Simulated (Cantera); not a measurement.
A perfectly stirred reactor is fed with C2H4 : O2 : N2 = 0.0064 : 0.014 : 1 (molar parts), equivalence ratio 1.4, at 130000 Pa; it is held at 1498 K, and followed from long to short residence time.

Model: GRI-Mech 3.0 (53 species, 325 reactions), integrated in Cantera. GRI-Mech 3.0 was tuned for natural gas; its chemistry of ethylene as a main component is partial and can be far from experiment.

One state of this run: x C2H4 = 2.88e-5; x O2 = 0.000214; x C2H2 = 0.000239; x N2O = 6.78e-8; x O = 7.98e-7; x NO = 8.59e-6; x CO2 = 0.00579. x: mole fraction; the columns are a selection and need not sum to one.

Question: Which value of τ (s) does it belong to?
A. 0.56
B. 0.12
C. 0.017
D. 0.075

Answer: B, 0.12
